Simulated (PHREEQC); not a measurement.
PHREEQC input (ion-association model, wateq4f.dat):

```
SOLUTION_SPECIES
  PO4-3 + 3H+ = H3PO4  # constants of phreeqc.dat
    -log_k 21.721
    -delta_h -10.1 kJ
SOLUTION 1
  temp 25
  units mol/kgw
  pH 7 charge
  F 0.00684
  Si 0.00019
  P 0.0044
  Cl 0.0012
END
```

Output:

```
Initial solution 1.

-----------------------------Solution composition------------------------------

	Elements           Molality       Moles

	Cl                1.200e-03   1.200e-03
	F                 6.840e-03   6.840e-03
	P                 4.400e-03   4.400e-03
	Si                1.900e-04   1.900e-04

----------------------------Description of solution----------------------------

                                       pH  =   2.330      Charge balance
                                       pe  =   4.000
                        Activity of water  =   1.000
                 Ionic strength (mol/kgw)  =   5.207e-03
                       Mass of water (kg)  =   1.000e+00
                 Total alkalinity (eq/kg)  =  -1.244e-02
                       Temperature (°C)  =  25.00
                  Electrical balance (eq)  =  -1.231e-17
 Percent error, 100*(Cat-|An|)/(Cat+|An|)  =  -0.00
                               Iterations  =  10
                                  Total H  = 1.110329e+02
                                  Total O  = 5.552382e+01

----------------------------Distribution of species----------------------------

                                               Log       Log       Log    mole V
   Species          Molality    Activity  Molality  Activity     Gamma  cm³/mol

   H+              5.019e-03   4.680e-03    -2.299    -2.330    -0.030      0.00
   OH-             2.312e-12   2.138e-12   -11.636   -11.670    -0.034     (0)
   H2O             5.551e+01   9.997e-01     1.744    -0.000     0.000     18.07
Cl            1.200e-03
   Cl-             1.200e-03   1.110e-03    -2.921    -2.955    -0.034     (0)
F             6.840e-03
   HF              4.819e-03   4.825e-03    -2.317    -2.317     0.001     (0)
   F-              7.433e-04   6.873e-04    -3.129    -3.163    -0.034     (0)
   SiF6-2          1.882e-04   1.390e-04    -3.725    -3.857    -0.132     (0)
   H2F2            6.059e-05   6.066e-05    -4.218    -4.217     0.001     (0)
   HF2-            1.376e-05   1.272e-05    -4.861    -4.895    -0.034     (0)
H(0)          3.098e-16
   H2              1.549e-16   1.551e-16   -15.810   -15.809     0.001     (0)
O(0)          0.000e+00
   O2              0.000e+00   0.000e+00   -60.762   -60.761     0.001     (0)
P             4.400e-03
   H2PO4-          2.685e-03   2.491e-03    -2.571    -2.604    -0.033     (0)
   H3PO4           1.715e-03   1.717e-03    -2.766    -2.765     0.001     (0)
   HPO4-2          4.474e-08   3.305e-08    -7.349    -7.481    -0.132     (0)
   PO4-3           6.295e-18   3.183e-18   -17.201   -17.497    -0.296     (0)
Si            1.900e-04
   SiF6-2          1.882e-04   1.390e-04    -3.725    -3.857    -0.132     (0)
   H4SiO4          1.811e-06   1.813e-06    -5.742    -5.742     0.001     (0)
   H3SiO4-         6.170e-14   5.711e-14   -13.210   -13.243    -0.034     (0)
   H2SiO4-2        1.121e-24   8.300e-25   -23.950   -24.081    -0.131     (0)

------------------------------Saturation indices-------------------------------

  Phase               SI** log IAP   log K(298 K,   1 atm)

  Chalcedony       -2.19     -5.74   -3.55  SiO2
  Cristobalite     -2.15     -5.74   -3.59  SiO2
  H2(g)           -12.66    -15.81   -3.15  H2
  H2O(g)           -1.51     -0.00    1.51  H2O
  O2(g)           -57.87    -60.76   -2.89  O2
  Quartz           -1.76     -5.74   -3.98  SiO2
  Silicagel        -2.72     -5.74   -3.02  SiO2
  SiO2(a)          -3.03     -5.74   -2.71  SiO2

**For a gas, SI = log10(fugacity). Fugacity = pressure * phi / 1 atm.
  For ideal gases, phi = 1.
```

No solid was allowed to form. H3PO4, which wateq4f.dat lacks, is added to it with the constant of phreeqc.dat. SiF6-2 is the database's only silicon fluoride. Rows of some solids may be left out of the saturation table. The pe isn't typed and stays at its default of 4, so the indices of metals, sulfur and redox gases mean little.
